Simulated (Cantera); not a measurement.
A perfectly stirred reactor is fed with C₂H₄ : O₂ : N₂ = 1 : 3.16 : 22.7 (molar parts), at 5.00 bar; it is adiabatic with a 400 K inlet, and is followed from long to short residence time, starting on the burning branch (τ in s: 0.17, 0.067, 0.027, 0.01, 0.0041, 0.0016, 0.00065, 0.00026, 0.0001, 4e-05, 1.6e-05, 6.2e-06).

Detailed kinetics in Cantera: GRI-Mech 3.0 (53 species, 325 reactions). GRI-Mech 3.0 was tuned for natural gas; its chemistry of ethylene as a main component is partial and can be far from experiment.

### Question
Predict: blow-out, bracketed by the residence times tried; x(C₂H₄) at τ = 0.170 s; x(O₂) at τ = 0.170 s; x(H₂O₂) at τ = 0.170 s; x(CH₃) at τ = 0.170 s; x(C₂H) at τ = 0.170 s; x(C₂H₄) at τ = 0.650 ms; x(O₂) at τ = 0.650 ms; x(H₂O₂) at τ = 0.650 ms; x(CH₃) at τ = 0.650 ms; x(C₂H) at τ = 0.650 ms.

### Answer
```
Quantity                                                                        Result
------------------------------------------------  ------------------------------------
blow-out, bracketed by the residence times tried  burning at 0.260 ms, out at 0.100 ms
x(C₂H₄) at τ = 0.170 s                                                         2.50e-6
x(O₂) at τ = 0.170 s                                                           0.00625
x(H₂O₂) at τ = 0.170 s                                                         4.83e-8
x(CH₃) at τ = 0.170 s                                                          1.81e-7
x(C₂H) at τ = 0.170 s                                                          3.08e-9
x(C₂H₄) at τ = 0.650 ms                                                        9.30e-5
x(O₂) at τ = 0.650 ms                                                           0.0121
x(H₂O₂) at τ = 0.650 ms                                                        5.42e-7
x(CH₃) at τ = 0.650 ms                                                         9.43e-6
x(C₂H) at τ = 0.650 ms                                                         7.38e-8
```
